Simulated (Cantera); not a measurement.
Input (Python, Cantera) and output of one run.

```python
import numpy as np
import cantera as ct

gas_names = """
    H HNO HNO2 HNO3 HO2 H2 H2O H2O2 N NH NH2 NH3 NH2OH NO NO2 NO3 N2 N2H2 N2H4 N2O O OH O2 O3 Ti TiO
    TiO2
""".split()
cond_names = """
    H2O(s) H2O(L) Ti(a) Ti(b) Ti(L) TiN(s) TiN(L) TiO(a) TiO(b) TiO(L) TiO2(ru) TiO2(L) Ti2O3(a)
    Ti2O3(b) Ti2O3(L) Ti3O5(a) Ti3O5(b) Ti3O5(L) Ti4O7(s) Ti4O7(L)
""".split()


# ... load() reads the species with a 1 bar reference pressure and builds the phases ...
atoms = {
    'Ti': {'Ti': 1},
    'H2O': {'H': 2, 'O': 1},
    'N2': {'N': 2},
    'O2': {'O': 2},
}
top_T = {}  # K; cautious upper limits of use, not melting points


# ... equilibrate(T, P, feed) seeds the gas with the atoms and calls Mixture.equilibrate('TP', solver="vcs", rtol=1e-11, max_steps=5000) ...
results = []
feed = {'Ti': 1, 'H2O': 0.12, 'N2': 8.5, 'O2': 0.029}  # mol
P = 1333.22  # Pa
for T in [1000, 1100, 1200, 1300, 1400, 1500, 1600, 1700]:
    mix = equilibrate(T, P, feed)
    results.append((T, P, feed, dict(zip(mix.species_names, mix.species_moles))))
    x = sorted(zip(gas.X, gas.species_names), reverse=True)
    print(f"T = {T:g} K  P = {P:g} Pa  gas = {mix.phase_moles(0):.4g} mol")
    print("   x: " + "  ".join(f"{s} {v:.3e}" for v, s in x if v > 1e-05))
    print("   condensed (mol): " + ("  ".join(f"{mix.phase(i).name} {mix.phase_moles(i):.4g}"
          for i in range(1, mix.n_phases) if mix.phase_moles(i) > 1e-12) or "none"))
```

Result:

```
T = 1000 K  P = 1333.22 Pa  gas = 8.164 mol
   x: N2 9.853e-01  H2 1.470e-02
   condensed (mol): TiN(s) 0.911  TiO2(ru) 0.08899
T = 1100 K  P = 1333.22 Pa  gas = 8.171 mol
   x: N2 9.853e-01  H2 1.468e-02
   condensed (mol): TiN(s) 0.8983  Ti4O7(s) 0.02543
T = 1200 K  P = 1333.22 Pa  gas = 8.171 mol
   x: N2 9.853e-01  H2 1.468e-02
   condensed (mol): TiN(s) 0.8983  Ti4O7(s) 0.02542
T = 1300 K  P = 1333.22 Pa  gas = 8.173 mol
   x: N2 9.853e-01  H2 1.468e-02
   condensed (mol): TiN(s) 0.8932  Ti3O5(b) 0.03559
T = 1400 K  P = 1333.22 Pa  gas = 8.173 mol
   x: N2 9.853e-01  H2 1.467e-02
   condensed (mol): TiN(s) 0.8932  Ti3O5(b) 0.03559
T = 1500 K  P = 1333.22 Pa  gas = 8.173 mol
   x: N2 9.853e-01  H2 1.466e-02  H 1.846e-05
   condensed (mol): TiN(s) 0.8932  Ti3O5(b) 0.03559
T = 1600 K  P = 1333.22 Pa  gas = 8.18 mol
   x: N2 9.853e-01  H2 1.463e-02  H 5.696e-05
   condensed (mol): TiN(s) 0.8814  Ti2O3(b) 0.05931
T = 1700 K  P = 1333.22 Pa  gas = 8.18 mol
   x: N2 9.853e-01  H2 1.458e-02  H 1.541e-04
   condensed (mol): TiN(s) 0.8814  Ti2O3(b) 0.05931
```

These are equilibrium values from Cantera (NASA tables, ideal gas, pure condensed phases), not measurements of a reactor. Mutual solubility and eutectic melting of coexisting phases are not modelled. TiN: taken at fixed stoichiometry. Condensed phases not in the tables: Magnéli phases beyond Ti4O7.
